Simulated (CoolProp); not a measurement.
A simple Rankine cycle with CF3OCH3 (HFE-143m): condensing at 315.15 K, boiler at 3 MPa, turbine inlet 370 K, turbine efficiency 0.65, pump efficiency 0.8, no recuperator. Each further row changes one setting.

The numbers come from the reference Helmholtz-energy equation of state, Akasaka 2012 in CoolProp.

```
case                             thermal efficiency (%)  net work (kJ/kg)  heat in (kJ/kg)  turbine exit temperature (K)  volume ratio over the turbine
-------------------------------  ----------------------  ----------------  ---------------  ----------------------------  -----------------------------
as stated                                           6.6              11.7              176                         317.5                           4.33
turbine inlet 390 K                                 7.1               [?]              214                         346.8                           3.78
condensing temperature 307.15 K                     7.6              14.4              189                         311.0                           5.46
boiler pressure 2.1 MPa                             5.4              10.9              204                         341.6                           2.49
turbine efficiency 0.55                             5.4              9.51              176                           [?]                            [?]
```

Q: What belongs in the gaps?

A: 
- turbine inlet 390 K, net work (kJ/kg): 15.2
- turbine efficiency 0.55, turbine exit temperature (K): 319.3
- turbine efficiency 0.55, volume ratio over the turbine: 4.39
